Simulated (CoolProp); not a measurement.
A single-stage vapour-compression cycle with the fluid: evaporating at 216.15 K (dew point), condensing at 238.15 K (bubble point), superheat 10 K, subcooling 2 K, compressor efficiency 0.85, no pressure losses. The same conditions are run with several fluids, on thermodynamics alone (safety and materials aside).

Values from CoolProp's reference Helmholtz-energy equation of state of each fluid (vinyl chloride: Thol 2022; R125: Lemmon 2005; R1123: Akasaka 2020; fluoroethane (R161): Wu 2012; R143a: Lemmon and Jacobsen 2000; hydrogen chloride: Thol 2018).

| fluid | cooling COP | pressure ratio | discharge temperature (K) | refrigerating effect (kJ/kg) | volumetric capacity (kJ/m³) |
|---|---|---|---|---|---|
| vinyl chloride | 7.55 | 3.45 | 289.2 | 367 | 138 |
| R125 | 7.70 | 2.89 | 257.2 | 153 | 643 |
| R1123 | 7.60 | 2.64 | 265.3 | 204 | 1160 |
| fluoroethane (R161) | 7.63 | 3.01 | 277.2 | 416 | 408 |
| R143a | 7.69 | 2.81 | 262.8 | 215 | 616 |
| hydrogen chloride | 7.23 | ? | ? | ? | 3160 |

### Question
Complete the blanks.

### Answer

- hydrogen chloride, pressure ratio: 2.30
- hydrogen chloride, discharge temperature (K): 294.6
- hydrogen chloride, refrigerating effect (kJ/kg): 386
